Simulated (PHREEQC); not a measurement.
Part of a PHREEQC output (ion-association model, phreeqc.dat) (species under 1e-09 mol/kgw left out):

```
Initial solution 1.

-----------------------------Solution composition------------------------------

	Elements           Molality       Moles

	C(4)              1.352e-05   1.352e-05  Equilibrium with CO2(g)
	F                 5.004e-02   5.004e-02
	Si                2.000e-03   2.000e-03
	Tma               3.700e-05   3.700e-05

----------------------------Description of solution----------------------------

                                       pH  =   2.143      Charge balance
                                       pe  =   4.000
    Specific Conductance (µS/cm,  25°C)  = 2745
                        Density (g/cm³)  =   0.99758
                               Volume (L)  =   1.00348
                        Activity of water  =   0.999
                 Ionic strength (mol/kgw)  =   9.919e-03
                       Mass of water (kg)  =   1.000e+00
                 Total alkalinity (eq/kg)  =  -5.000e-02
                       Total CO2 (mol/kg)  =   1.352e-05
                       Temperature (°C)  =  25.00
                  Electrical balance (eq)  =  -1.729e-14
 Percent error, 100*(Cat-|An|)/(Cat+|An|)  =  -0.00
                               Iterations  =  11
                                  Total H  = 1.110544e+02
                                  Total O  = 5.550624e+01

----------------------------Distribution of species----------------------------

                                               Log       Log       Log    mole V
   Species          Molality    Activity  Molality  Activity     Gamma  cm³/mol

   H+              7.882e-03   7.201e-03    -2.103    -2.143    -0.039      0.00
   H2O             5.551e+01   9.992e-01     1.744    -0.000     0.000     18.07
C(4)          1.352e-05
   CO2             1.352e-05   1.355e-05    -4.869    -4.868     0.001     34.43
F             5.004e-02
   HF              3.367e-02   3.375e-02    -1.473    -1.472     0.001     12.50
   F-              3.471e-03   3.125e-03    -2.460    -2.505    -0.046     -1.25
   SiF6-2          2.000e-03   1.338e-03    -2.699    -2.874    -0.175     42.83
   HF2-            4.485e-04   4.046e-04    -3.348    -3.393    -0.045     22.12
Si            2.000e-03
   SiF6-2          2.000e-03   1.338e-03    -2.699    -2.874    -0.175     42.83
Tma           3.700e-05
   Tma+            3.700e-05   3.336e-05    -4.432    -4.477    -0.045     (0)

------------------------------Saturation indices-------------------------------

  Phase               SI** log IAP   log K(298 K,   1 atm)

  Chalcedony       -5.90     -9.45   -3.55  SiO2
  CO2(g)           -3.40     -4.87   -1.47  CO2	 Pressure   0.0 atm, phi 1.000
  H2(g)           -12.33    -15.44   -3.10  H2
  H2O(g)           -1.50     -0.00    1.50  H2O
  O2(g)           -58.62    -61.51   -2.89  O2
  Quartz           -5.47     -9.45   -3.98  SiO2
  SiO2(a)          -6.74     -9.45   -2.71  SiO2

**For a gas, SI = log10(fugacity). Fugacity = pressure * phi / 1 atm.
  For ideal gases, phi = 1.
```

### Question
What share of the F does its main species hold, and what mean charge does dissolved F carry?

### Answer
HF holds 67 % of the F; over all its species the charge per F is -0.16.

No solid was allowed to form. Species that the database lacks are ignored. (CH3)4N+ isn't in the database: it is added as a free cation with an ion size of 4 Å. SiF6-2 is the database's only silicon fluoride. Rows of some solids may be left out of the saturation table. The pe isn't typed and stays at its default of 4, so the indices of metals, sulfur and redox gases mean little. The printed conductance leaves out ions that have no diffusion coefficient in the database.
